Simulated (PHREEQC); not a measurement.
Part of a PHREEQC output (ion-association model, wateq4f.dat) (species under 1e-09 mol/kgw left out):

```
Initial solution 1.

-----------------------------Solution composition------------------------------

	Elements           Molality       Moles

	C(4)              1.300e-03   1.300e-03
	K                 2.600e-03   2.600e-03

----------------------------Description of solution----------------------------

                                       pH  =  10.584      Charge balance
                                       pe  =   4.000
                        Activity of water  =   1.000
                 Ionic strength (mol/kgw)  =   3.490e-03
                       Mass of water (kg)  =   1.000e+00
                 Total alkalinity (eq/kg)  =   2.600e-03
                       Total CO2 (mol/kg)  =   1.300e-03
                       Temperature (°C)  =  25.00
                  Electrical balance (eq)  =   2.873e-15
 Percent error, 100*(Cat-|An|)/(Cat+|An|)  =   0.00
                               Iterations  =   8
                                  Total H  = 1.110133e+02
                                  Total O  = 5.551053e+01

----------------------------Distribution of species----------------------------

                                               Log       Log       Log    mole V
   Species          Molality    Activity  Molality  Activity     Gamma  cm³/mol

   OH-             4.098e-04   3.841e-04    -3.387    -3.416    -0.028     (0)
   H2O             5.551e+01   9.999e-01     1.744    -0.000     0.000     18.07
C(4)          1.300e-03
   CO3-2           8.902e-04   6.925e-04    -3.051    -3.160    -0.109     (0)
   HCO3-           4.098e-04   3.848e-04    -3.387    -3.415    -0.027     (0)
   CO2             2.254e-08   2.255e-08    -7.647    -7.647     0.000     (0)
K             2.600e-03
   K+              2.600e-03   2.437e-03    -2.585    -2.613    -0.028     (0)

------------------------------Saturation indices-------------------------------

  Phase               SI** log IAP   log K(298 K,   1 atm)

  CO2(g)           -6.18     -7.65   -1.47  CO2
  H2(g)           -29.17    -32.32   -3.15  H2
  H2O(g)           -1.51     -0.00    1.51  H2O
  O2(g)           -24.85    -27.74   -2.89  O2

**For a gas, SI = log10(fugacity). Fugacity = pressure * phi / 1 atm.
  For ideal gases, phi = 1.
```

Question: What share of the C does its main species hold, and what mean charge does dissolved C carry?

Answer: CO3-2 holds 68 % of the C; over all its species the charge per C is -1.68.

This is a speciation only: nothing precipitates in the calculation. Species that the database lacks are ignored. Rows of some solids may be left out of the saturation table. The pe isn't typed and stays at its default of 4, so the indices of metals, sulfur and redox gases mean little.
